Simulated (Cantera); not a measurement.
# Reactions in the system Ba-N-O

Source: NASA polynomial tables (part measured, part estimated), evaluated in Cantera. Values are per mole of reaction as written; species without (g) are pure solids or liquids, kept so even where they would boil at 1 bar.

3 Ba + 2 NO₂(g) → 3 BaO + N₂O(g)

| T (K) | ΔH° (kJ) | ΔS° (J/K) | ΔG° (kJ) | log10 K | condensed phases |
|---|---|---|---|---|---|
| 423 | -1628.4 | -223.4 | -1533.9 | 189.41 | Ba(s), BaO(s) |
| 623 | -1624.7 | -216.2 | -1490.0 | 124.92 | Ba(s), BaO(s) |
| 823 | -1622.5 | -213.1 | -1447.1 | 91.84 | Ba(s), BaO(s) |
| 1023 | -1645.3 | -235.9 | -1404.0 | 71.69 | Ba(l), BaO(s) |
| 1223 | -1644.8 | -235.4 | -1356.9 | 57.95 | Ba(l), BaO(s) |
